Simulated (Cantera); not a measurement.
An adiabatic, constant-pressure homogeneous reactor starts with C₂H₄ : O₂ : N₂ = 2.8 : 2.73 : 10.3 (molar parts), at 1600 K and 500000 Pa.

Detailed kinetics in Cantera: GRI-Mech 3.0 (53 species, 325 reactions). GRI-Mech 3.0 was tuned for natural gas; its chemistry of ethylene as a main component is partial and can be far from experiment.

Question: Predict: time of steepest temperature rise; temperature at 2.00 s; equilibrium temperature; x(C₂H₄) at 2.00 s; x(CO₂) at 2.00 s; x(C₂H₂) at 2.00 s; x(CH₂) at 2.00 s; x(H₂) at 2.00 s; x(H) at 2.00 s.

Answer: 
| Item | Value |
|---|---|
| time of steepest temperature rise | 3.91 µs |
| temperature at 2.00 s | 2498 K |
| equilibrium temperature | 2498 K |
| x(C₂H₄) at 2.00 s | 1.11e-7 (gas-phase equilibrium 1.12e-7) |
| x(CO₂) at 2.00 s | 5.99e-6 (gas-phase equilibrium 6.06e-6) |
| x(C₂H₂) at 2.00 s | 0.000119 (gas-phase equilibrium 0.000120) |
| x(CH₂) at 2.00 s | 1.44e-7 (gas-phase equilibrium 1.46e-7) |
| x(H₂) at 2.00 s | 0.255 (gas-phase equilibrium 0.255) |
| x(H) at 2.00 s | 0.00567 (gas-phase equilibrium 0.00567) |
